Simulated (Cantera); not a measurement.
Mixture: 9.51 % C2H4, 19.0 % O2, 71.5 % N2, equivalence ratio 1.5, at 0.390 bar, adiabatic and at constant volume. Ignition delay is the time to a rise of 400 K.

Model: GRI-Mech 3.0 (53 species, 325 reactions), integrated in Cantera. GRI-Mech 3.0 was tuned for natural gas; its chemistry of ethylene as a main component is partial and can be far from experiment. Where the delays flatten at high temperature, the 400 K rule measures the pace of heat release, not the induction time.

**Question.** Predict: delay at 1225 K; delay at 1375 K; delay at 1525 K; delay at 1675 K; delay at 1825 K; apparent activation energy between 1750 and 1900 K.

**Answer.** 
- delay at 1225 K = 0.386 ms
- delay at 1375 K = 0.118 ms
- delay at 1525 K = 59.1 µs
- delay at 1675 K = 35.5 µs
- delay at 1825 K = 23.6 µs
- apparent activation energy between 1750 and 1900 K = 69 kJ/mol
